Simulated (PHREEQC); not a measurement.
PHREEQC input (ion-association model, wateq4f.dat):

```
SOLUTION 1
  temp 25
  units mmol/kgw
  pH 7 charge
  Cl 7.36
  Fe(3) 1.92
  Na 1.6
  C(4) 1 CO2(g) -1
END
```

Output (species under 1e-08 mol/kgw left out):

```
Initial solution 1.

-----------------------------Solution composition------------------------------

	Elements           Molality       Moles

	C(4)              3.398e-03   3.398e-03  Equilibrium with CO2(g)
	Cl                7.360e-03   7.360e-03
	Fe(3)             1.920e-03   1.920e-03
	Na                1.600e-03   1.600e-03

----------------------------Description of solution----------------------------

                                       pH  =   2.820      Charge balance
                                       pe  =   4.000
                        Activity of water  =   1.000
                 Ionic strength (mol/kgw)  =   1.020e-02
                       Mass of water (kg)  =   1.000e+00
                 Total alkalinity (eq/kg)  =  -3.840e-03
                       Total CO2 (mol/kg)  =   3.398e-03
                       Temperature (°C)  =  25.00
                  Electrical balance (eq)  =  -7.791e-17
 Percent error, 100*(Cat-|An|)/(Cat+|An|)  =  -0.00
                               Iterations  =  11
                                  Total H  = 1.110158e+02
                                  Total O  = 5.551467e+01

----------------------------Distribution of species----------------------------

                                               Log       Log       Log    mole V
   Species          Molality    Activity  Molality  Activity     Gamma  cm³/mol

   H+              1.658e-03   1.514e-03    -2.780    -2.820    -0.040      0.00
   H2O             5.551e+01   9.997e-01     1.744    -0.000     0.000     18.07
C(4)          3.398e-03
   CO2             3.397e-03   3.405e-03    -2.469    -2.468     0.001     (0)
   HCO3-           1.106e-06   1.000e-06    -5.956    -6.000    -0.044     (0)
Cl            7.360e-03
   Cl-             7.306e-03   6.572e-03    -2.136    -2.182    -0.046     (0)
   FeCl+2          5.187e-05   3.453e-05    -4.285    -4.462    -0.177     (0)
   FeCl2+          1.125e-06   1.014e-06    -5.949    -5.994    -0.045     (0)
Fe(3)         1.920e-03
   FeOH+2          1.115e-03   7.420e-04    -2.953    -3.130    -0.177     (0)
   Fe+3            3.959e-04   1.740e-04    -3.402    -3.759    -0.357     (0)
   Fe(OH)2+        1.794e-04   1.623e-04    -3.746    -3.790    -0.044     (0)
   Fe2(OH)2+4      7.840e-05   1.482e-05    -4.106    -4.829    -0.724     (0)
   FeCl+2          5.187e-05   3.453e-05    -4.285    -4.462    -0.177     (0)
   Fe3(OH)4+5      6.785e-06   5.023e-07    -5.168    -6.299    -1.131     (0)
   FeCl2+          1.125e-06   1.014e-06    -5.949    -5.994    -0.045     (0)
   Fe(OH)3         1.377e-08   1.381e-08    -7.861    -7.860     0.001     (0)
Na            1.600e-03
   Na+             1.600e-03   1.443e-03    -2.796    -2.841    -0.045     (0)

------------------------------Saturation indices-------------------------------

  Phase               SI** log IAP   log K(298 K,   1 atm)

  CO2(g)           -1.00     -2.47   -1.47  CO2
  Fe(OH)2.7Cl.3     6.24      3.20   -3.04  Fe(OH)2.7Cl0.3
  Fe(OH)3(a)       -0.19      4.70    4.89  Fe(OH)3
  Goethite          5.70      4.70   -1.00  FeOOH
  H2(g)           -13.64    -16.79   -3.15  H2
  H2O(g)           -1.51     -0.00    1.51  H2O
  Halite           -6.60     -5.02    1.58  NaCl
  Hematite         13.41      9.40   -4.01  Fe2O3
  Maghemite         3.01      9.40    6.39  Fe2O3
  Nahcolite        -8.29     -8.84   -0.55  NaHCO3
  Natron          -17.88    -19.19   -1.31  Na2CO3:10H2O
  O2(g)           -55.91    -58.80   -2.89  O2
  Thermonatrite   -19.32    -19.19    0.12  Na2CO3:H2O
  Trona           -27.24    -28.03   -0.80  NaHCO3:Na2CO3:2H2O

**For a gas, SI = log10(fugacity). Fugacity = pressure * phi / 1 atm.
  For ideal gases, phi = 1.
```

This is a speciation only: nothing precipitates in the calculation. Examples of supersaturated solids here: Hematite (slow to form), Goethite (slow to form). Others may be too. Rows of some solids may be left out of the saturation table. The pe isn't typed and stays at its default of 4, so the indices of metals, sulfur and redox gases mean little.
